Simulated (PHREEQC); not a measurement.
PHREEQC input (Pitzer model, pitzer.dat):

```
SOLUTION 1
  temp 25
  units mol/kgw
  pH 7 charge
  Cl 2.87
  Ca 1.3
  Na 0.27
END
```

Output (species under 1e-10 mol/kgw left out):

```
Initial solution 1.

-----------------------------Solution composition------------------------------

	Elements           Molality       Moles

	Ca                1.300e+00   1.300e+00
	Cl                2.870e+00   2.870e+00
	Na                2.700e-01   2.700e-01

----------------------------Description of solution----------------------------

                                       pH  =   6.256      Charge balance
                                       pe  =   4.000
    Specific Conductance (µS/cm,  25°C)  = 117068
                        Density (g/cm³)  =   1.11492
                               Volume (L)  =   1.04049
                        Activity of water  =   0.910
                 Ionic strength (mol/kgw)  =   4.170e+00
                       Mass of water (kg)  =   1.000e+00
                 Total alkalinity (eq/kg)  =   9.974e-15
                       Temperature (°C)  =  25.00
                  Electrical balance (eq)  =  -4.657e-11
 Percent error, 100*(Cat-|An|)/(Cat+|An|)  =  -0.00
                               Iterations  =   7
                         Gamma iterations  =   4
                      Osmotic coefficient  =   1.17342
                         Density of water  =   0.99704
                                  Total H  = 1.110124e+02
                                  Total O  = 5.550622e+01

----------------------------Distribution of species----------------------------

                                                    MacInnes  MacInnes
                                MacInnes       Log       Log       Log    mole V
   Species          Molality    Activity  Molality  Activity     Gamma  cm³/mol

   OH-             2.620e-07   1.660e-08    -6.582    -7.780    -1.198      2.33
   H+              2.620e-07   5.552e-07    -6.582    -6.256     0.326      0.00
   H2O             5.551e+01   9.104e-01     1.744    -0.041     0.000     18.07
Ca            1.300e+00
   Ca+2            1.300e+00   8.027e-01     0.114    -0.095    -0.209    -15.00
Cl            2.870e+00
   Cl-             2.870e+00   1.664e+00     0.458     0.221    -0.237     19.79
Na            2.700e-01
   Na+             2.700e-01   3.118e-01    -0.569    -0.506     0.063      0.81

------------------------------Saturation indices-------------------------------

  Phase               SI** log IAP   log K(298 K,   1 atm)

  H2O(g)           -1.54     -0.04    1.50  H2O
  Halite           -1.87     -0.28    1.58  NaCl
  Portlandite     -10.47    -15.66   -5.19  Ca(OH)2

**For a gas, SI = log10(fugacity). Fugacity = pressure * phi / 1 atm.
  For ideal gases, phi = 1.
```

No solid was allowed to form. Complexes and solids missing from the database can't appear. Rows of some solids may be left out of the saturation table. The pe isn't typed and stays at its default of 4, so the indices of metals, sulfur and redox gases mean little.
